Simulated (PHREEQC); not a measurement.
Part of a PHREEQC output (ion-association model, phreeqc.dat) (species under 1e-09 mol/kgw left out):

```
Initial solution 1.

-----------------------------Solution composition------------------------------

	Elements           Molality       Moles

	Cl                1.400e-02   1.400e-02
	Mn(2)             3.100e-04   3.100e-04
	S(6)              3.100e-04   3.100e-04

----------------------------Description of solution----------------------------

                                       pH  =   1.913      Charge balance
                                       pe  =   4.000
    Specific Conductance (µS/cm,  85°C)  = 14408
                        Density (g/cm³)  =   0.96892
                               Volume (L)  =   1.03266
                        Activity of water  =   1.000
                 Ionic strength (mol/kgw)  =   1.472e-02
                       Mass of water (kg)  =   1.000e+00
                 Total alkalinity (eq/kg)  =  -1.400e-02
                       Temperature (°C)  =  85.00
                  Electrical balance (eq)  =   1.199e-12
 Percent error, 100*(Cat-|An|)/(Cat+|An|)  =   0.00
                               Iterations  =   9
                                  Total H  = 1.110264e+02
                                  Total O  = 5.550746e+01

----------------------------Distribution of species----------------------------

                                               Log       Log       Log    mole V
   Species          Molality    Activity  Molality  Activity     Gamma  cm³/mol

   H+              1.376e-02   1.223e-02    -1.861    -1.913    -0.051      0.00
   H2O             5.551e+01   9.995e-01     1.744    -0.000     0.000     18.60
Cl            1.400e-02
   Cl-             1.399e-02   1.216e-02    -1.854    -1.915    -0.061     17.25
   MnCl+           1.002e-05   8.763e-06    -4.999    -5.057    -0.058      0.60
   MnCl2           4.637e-08   4.652e-08    -7.334    -7.332     0.001     46.29
Mn(2)         3.100e-04
   Mn+2            2.969e-04   1.768e-04    -3.527    -3.752    -0.225    -20.65
   MnCl+           1.002e-05   8.763e-06    -4.999    -5.057    -0.058      0.60
   MnSO4           3.053e-06   3.063e-06    -5.515    -5.514     0.001      8.27
   MnCl2           4.637e-08   4.652e-08    -7.334    -7.332     0.001     46.29
S(6)          3.100e-04
   HSO4-           2.427e-04   2.114e-04    -3.615    -3.675    -0.060     41.32
   SO4-2           6.428e-05   3.757e-05    -4.192    -4.425    -0.233     15.12
   MnSO4           3.053e-06   3.063e-06    -5.515    -5.514     0.001      8.27

------------------------------Saturation indices-------------------------------

  Phase               SI** log IAP   log K(358 K,   1 atm)

  H2(g)           -12.07    -15.19   -3.12  H2
  H2O(g)           -0.25     -0.00    0.25  H2O
  Hausmannite     -36.63     12.04   48.67  Mn3O4
  Manganite       -19.35      5.99   25.34  MnOOH
  O2(g)           -42.77    -45.88   -3.11  O2
  Pyrochroite     -15.13      0.07   15.20  Mn(OH)2
  Pyrolusite      -21.49     11.90   33.38  MnO2:H2O

**For a gas, SI = log10(fugacity). Fugacity = pressure * phi / 1 atm.
  For ideal gases, phi = 1.
```

What share of the S does its main species hold, and what mean charge does dissolved S carry?

HSO4- holds 78 % of the S; over all its species the charge per S is -1.20.

Precipitation was switched off in this run. Constants without temperature data keep their 25 °C values here. Rows of some solids may be left out of the saturation table. The pe isn't typed and stays at its default of 4, so the indices of metals, sulfur and redox gases mean little. Solids whose constants lack an enthalpy keep their 25 °C log K in the table.
